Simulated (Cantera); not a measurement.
Cantera with NASA thermochemical tables; ideal gases at 1 bar, condensed phases pure. Values are per mole of reaction as written; species without (g) are pure solids or liquids, kept so even where they would boil at 1 bar.

a) V + O2(g) = VO2(g)
b) Ta + O2(g) = TaO2(g)
c) 0.8 V + O2(g) = 0.4 V2O5
d) 1.2 Ti + O2(g) = 0.4 Ti3O5
e) 2 Hg + O2(g) = 2 HgO
f) 0.8 Ta + O2(g) = 0.4 Ta2O5
g) 2 Sr + O2(g) = 2 SrO

Question: Order these by ΔG° at 700 K, most negative first.

Answer: g (-1043 kJ), d (-855 kJ), f (-693 kJ), c (-499 kJ), a (-253 kJ), b (-223 kJ), e (-32 kJ)
